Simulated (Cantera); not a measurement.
What does this Cantera script print?

```python
import numpy as np
import cantera as ct

gas = ct.Solution("gri30.yaml")
gas.TPX = 350, 180000, {'CH3OH': 1, 'O2': 1.7, 'N2': 6.41}
inlet = ct.Reservoir(gas, clone=True)
gas.equilibrate("HP")  # start burning
reactor = ct.IdealGasConstPressureReactor(gas, energy="on", clone=False)
exhaust = ct.Reservoir(gas, clone=True)
tau = [0.28, 0.1, 0.036, 0.013, 0.0048, 0.0017, 0.00063, 0.00023, 8.3e-05][0]
for a, b in ((inlet, reactor), (reactor, exhaust)):
    ct.MassFlowController(a, b, mdot=lambda t: reactor.mass / tau)
net = ct.ReactorNet([reactor])
show = ['CH3OH', 'O2', 'HO2', 'CH2O', 'CO2', 'C2H2', 'H2O2']

rows = []
print(f"{'tau/s':>10s}{'T/K':>9s}" + "".join(f"{s:>11s}" for s in show))
for tau in [0.28, 0.1, 0.036, 0.013, 0.0048, 0.0017, 0.00063, 0.00023, 8.3e-05]:
    net.initial_time = 0.0
    net.advance(30 * tau)
    before = gas.X
    net.advance(40 * tau)
    drift = np.max(np.abs(gas.X - before) / (gas.X + 1e-9))
    rows.append([gas.T, *gas[show].X, drift])
    print(f"{tau:10.3e}{gas.T:9.1f}" + "".join(f"{x:11.3e}" for x in gas[show].X))
```

It prints:

```
     tau/s      T/K      CH3OH         O2        HO2       CH2O        CO2       C2H2       H2O2
 2.800e-01   2160.3  3.196e-07  2.091e-02  1.587e-06  3.094e-07  1.011e-01  6.111e-13  1.249e-07
 1.000e-01   2157.6  8.343e-07  2.146e-02  1.728e-06  8.082e-07  1.007e-01  3.081e-12  1.323e-07
 3.600e-02   2148.7  2.029e-06  2.211e-02  2.046e-06  1.966e-06  9.982e-02  1.032e-11  1.480e-07
 1.300e-02   2129.1  4.509e-06  2.313e-02  2.815e-06  4.371e-06  9.800e-02  2.108e-11  1.821e-07
 4.800e-03   2095.6  9.181e-06  2.473e-02  4.501e-06  8.904e-06  9.503e-02  3.633e-11  2.446e-07
 1.700e-03   2044.0  1.875e-05  2.715e-02  8.110e-06  1.806e-05  9.066e-02  1.000e-10  3.510e-07
 6.300e-04   1979.3  3.809e-05  3.019e-02  1.468e-05  3.587e-05  8.539e-02  4.599e-10  5.057e-07
 2.300e-04   1900.2  8.551e-05  3.424e-02  2.754e-05  7.699e-05  7.862e-02  2.903e-09  7.431e-07
 8.300e-05   1799.3  2.450e-04  4.120e-02  6.335e-05  2.060e-04  6.708e-02  2.312e-08  1.163e-06
```

Detailed kinetics in Cantera: GRI-Mech 3.0 (53 species, 325 reactions). GRI-Mech 3.0 was tuned for natural gas; its chemistry of methanol as a main component is partial and can be far from experiment.
